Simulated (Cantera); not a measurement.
An adiabatic, constant-pressure homogeneous reactor starts with C2H4 : O2 : N2 = 1 : 2.14 : 8.06 (molar parts), equivalence ratio 1.4, at 1600 K and 7500 Torr. Integrator tolerance rtol = 1e-08.

Cantera simulation using GRI-Mech 3.0 (53 species, 325 reactions); the numbers are that mechanism's predictions, not measurements. GRI-Mech 3.0 was tuned for natural gas; its chemistry of ethylene as a main component is partial and can be far from experiment. Above 3000 K some thermodynamic fits are extrapolated.

Question: What does this change do: constant volume in place of constant pressure?

Answer: 
| quantity | before | after |
|---|---|---|
| time of steepest temperature rise | 3.16 µs | 2.86 µs |
| temperature at 2.00 s | 3081 K | 3337 K |
| equilibrium temperature | 3081 K | 3337 K |
| x(C2H4) at 2.00 s | <1e-12 (gas-phase equilibrium <1e-12) | <1e-12 (gas-phase equilibrium <1e-12) |
| x(O2) at 2.00 s | 0.00305 (gas-phase equilibrium 0.00305) | 0.00451 (gas-phase equilibrium 0.00451) |
| x(C2H6) at 2.00 s | <1e-12 (gas-phase equilibrium <1e-12) | <1e-12 (gas-phase equilibrium <1e-12) |
| x(NO) at 2.00 s | 0.00578 (gas-phase equilibrium 0.00578) | 0.00916 (gas-phase equilibrium 0.00916) |
| x(NO2) at 2.00 s | 1.20e-6 (gas-phase equilibrium 1.20e-6) | 3.02e-6 (gas-phase equilibrium 3.02e-6) |
| x(HCO) at 2.00 s | 1.02e-6 (gas-phase equilibrium 1.02e-6) | 2.64e-6 (gas-phase equilibrium 2.64e-6) |
